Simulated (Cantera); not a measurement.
Feed: 1 mol CHF₃, 0.027 mol Si, 6.2 mol H₂, equilibrated at 850 K and 3.40 Pa.

Cantera equilibrium calculation (NASA polynomials, part measured and part estimated; ideal gas, pure solids and liquids). Candidate condensed phases: C, C₆H₆, C₇H₈, C₈H₁₈, Si, SiC; 113 gas species. Rates play no part.

Base state: H₂ 0.643, HF 0.354, SiF₄ 0.00330 (mole fractions); condensed: C(graphite).

Q: What changes in the equilibrium state with this change: pressure from 3.40 Pa to 1.00 bar?

A: 
```tsv
species	before	after
H₂	0.643	0.462
HF	0.354	0.401
CH₄	8.74e-6	0.133
SiF₄	0.00330	0.00374
H₂F₂	<1e-9	1.18e-5
C(graphite), mol	1.000	0.0406
```
